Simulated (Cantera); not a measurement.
Input (Python, Cantera) and output of one run.

```python
import numpy as np
import cantera as ct

gas_names = """
    C CF CF2 CF3 CF4 CH CHF3 CH2 CH2F2 CH3 CH3F CH4 C2 C2F2 C2F4 C2H C2HF C2H2,acetylene C2H2,vinylidene
    C2H3,vinyl C2H4 C2H5 C2H6 C3 C3H3,propargyl C3H4,allene C3H4,propyne C3H4,cyclo- C3H5,allyl
    C3H6,propylene C3H6,cyclo- C3H7,n-propyl C3H7,i-propyl C3H8 C4 C4H2 C4H4,1,3-cyclo- C4H6,butadiene
    C4H6,2-butyne C4H6,cyclo- C4H8,1-butene C4H8,cis2-buten C4H8,tr2-butene C4H8,isobutene C4H8,cyclo-
    C4H9,n-butyl C4H9,i-butyl C4H9,s-butyl C4H9,t-butyl C4H10,isobutane C4H10,n-butane C5 C5H6,1,3cyclo-
    C5H8,cyclo- C5H10,1-pentene C5H10,cyclo- C5H11,pentyl C5H11,t-pentyl C5H12,n-pentane C5H12,i-pentane
    CH3C(CH3)2CH3 C6H2 C6H5,phenyl C6H6 C6H10,cyclo- C6H12,1-hexene C6H12,cyclo- C6H13,n-hexyl
    C7H7,benzyl C7H8 C7H14,1-heptene C7H15,n-heptyl C7H16,n-heptane C8H8,styrene C8H10,ethylbenz
    C8H16,1-octene C8H17,n-octyl C8H18,isooctane C8H18,n-octane C9H19,n-nonyl C10H8,naphthale
    C10H21,n-decyl C12H9,o-bipheny C12H10,bipheny F F2 H HF H2 H2F2 H3F3 H4F4 H5F5 H6F6 H7F7
""".split()
cond_names = """
    C(gr) C6H6(L) C7H8(L) C8H18(L),n-octa
""".split()


def load(file, names, dense=False):
    # The tables refer to 1 bar. Condensed volumes are neglected.
    table = {s.name: s for s in ct.Species.list_from_file(file)}
    out = []
    for n in names:
        d = dict(table[n].input_data)
        d["thermo"] = dict(d["thermo"], **{"reference-pressure": 1e5})
        if dense:
            d["equation-of-state"] = {"model": "constant-volume", "density": "1e6 g/cm^3"}
        out.append(ct.Species.from_dict(d))
    return out


gas = ct.Solution(thermo="ideal-gas", species=load("nasa_gas.yaml", gas_names))
cond = {s.name: ct.Solution(thermo="fixed-stoichiometry", species=[s], name=s.name)
        for s in load("nasa_condensed.yaml", cond_names, dense=True)}
atoms = {
    'C2F6': {'C': 2, 'F': 6},
    'CH4': {'C': 1, 'H': 4},
}
top_T = {'C(gr)': 4500}  # K; cautious upper limits of use, not melting points


def equilibrate(T, P, feed):
    n = {}
    for name, mol in feed.items():
        for a, k in atoms[name].items():
            n[a] = n.get(a, 0.0) + k * mol
    gas.TPX = T, P, n
    mass = sum(n.values()) * gas.mean_molecular_weight
    gas.equilibrate("TP")
    valid = [c for c in cond.values() if c.min_temp <= T <= top_T.get(c.name, c.max_temp)]
    mix = ct.Mixture([(gas, mass / gas.mean_molecular_weight)] + [(c, 0.0) for c in valid])
    mix.T, mix.P = T, P
    mix.equilibrate("TP", solver="vcs", rtol=1e-11, max_steps=5000)
    return mix


results = []
feed = {'C2F6': 1, 'CH4': 0.094}  # mol
P = 4200  # Pa
for T in [2575, 2675, 2775, 2875, 2975, 3075, 3175, 3275]:
    mix = equilibrate(T, P, feed)
    results.append((T, P, feed, dict(zip(mix.species_names, mix.species_moles))))
    x = sorted(zip(gas.X, gas.species_names), reverse=True)
    print(f"T = {T:g} K  P = {P:g} Pa  gas = {mix.phase_moles(0):.4g} mol")
    print("   x: " + "  ".join(f"{s} {v:.3e}" for v, s in x if v > 1e-05))
    print("   condensed (mol): " + ("  ".join(f"{mix.phase(i).name} {mix.phase_moles(i):.4g}"
          for i in range(1, mix.n_phases) if mix.phase_moles(i) > 1e-12) or "none"))
```

Output:

```
T = 2575 K  P = 4200 Pa  gas = 3.774 mol
   x: CF2 4.387e-01  F 3.911e-01  HF 9.962e-02  CF4 4.237e-02  CF 1.597e-02  CF3 1.207e-02  C2F2 6.045e-05  C3 3.670e-05  H 1.838e-05  C 1.078e-05  C2F4 1.034e-05
   condensed (mol): C(gr) 0.1718
T = 2675 K  P = 4200 Pa  gas = 4.226 mol
   x: F 4.945e-01  CF2 3.709e-01  HF 8.894e-02  CF 2.665e-02  CF4 1.180e-02  CF3 6.815e-03  C3 1.499e-04  C2F2 7.400e-05  C 3.748e-05  H 3.655e-05  C2 1.428e-05
   condensed (mol): C(gr) 0.3323
T = 2775 K  P = 4200 Pa  gas = 4.611 mol
   x: F 5.843e-01  CF2 2.863e-01  HF 8.147e-02  CF 4.066e-02  CF3 3.439e-03  CF4 2.936e-03  C3 5.512e-04  C 1.191e-04  C2F2 8.053e-05  H 7.414e-05  C2 5.355e-05
   condensed (mol): C(gr) 0.5476
T = 2875 K  P = 4200 Pa  gas = 4.96 mol
   x: F 6.549e-01  CF2 2.068e-01  HF 7.565e-02  CF 5.773e-02  C3 1.845e-03  CF3 1.607e-03  CF4 6.824e-04  C 3.487e-04  C2 1.828e-04  H 1.505e-04  C2F2 8.013e-05  C5 2.275e-05
   condensed (mol): C(gr) 0.7379
T = 2975 K  P = 4200 Pa  gas = 5.282 mol
   x: F 7.019e-01  CF2 1.416e-01  CF 7.706e-02  HF 7.088e-02  C3 5.677e-03  C 9.494e-04  CF3 7.063e-04  C2 5.739e-04  H 3.036e-04  CF4 1.508e-04  C5 9.627e-05  C2F2 7.398e-05  C4 1.785e-05
   condensed (mol): C(gr) 0.8296
T = 3075 K  P = 4200 Pa  gas = 5.598 mol
   x: F 7.222e-01  CF 9.722e-02  CF2 9.233e-02  HF 6.654e-02  C3 1.619e-02  C 2.420e-03  C2 1.669e-03  H 6.061e-04  C5 3.699e-04  CF3 2.935e-04  C4 6.746e-05  C2F2 6.378e-05  CF4 3.179e-05
   condensed (mol): C(gr) 0.7141
T = 3175 K  P = 4200 Pa  gas = 5.996 mol
   x: F 7.100e-01  CF 1.156e-01  HF 6.149e-02  CF2 5.659e-02  C3 4.311e-02  C 5.813e-03  C2 4.534e-03  C5 1.302e-03  H 1.187e-03  C4 2.341e-04  CF3 1.129e-04  C2F2 5.079e-05  C2H 2.594e-05
   condensed (mol): C(gr) 0.1507
T = 3275 K  P = 4200 Pa  gas = 6.276 mol
   x: F 7.259e-01  CF 1.114e-01  HF 5.769e-02  C3 5.305e-02  CF2 3.041e-02  C 1.044e-02  C2 7.209e-03  H 2.171e-03  C5 1.297e-03  C4 2.919e-04  C2H 4.291e-05  CF3 4.076e-05  C2F2 2.756e-05
   condensed (mol): none
```

These are equilibrium values from Cantera (NASA tables, ideal gas, pure condensed phases), not measurements of a reactor. The feed counts by its element totals alone. The tables' values for C2F4 are old estimates; treat these amounts as uncertain. Gases not in the tables: C2F6 and larger saturated fluorocarbons.
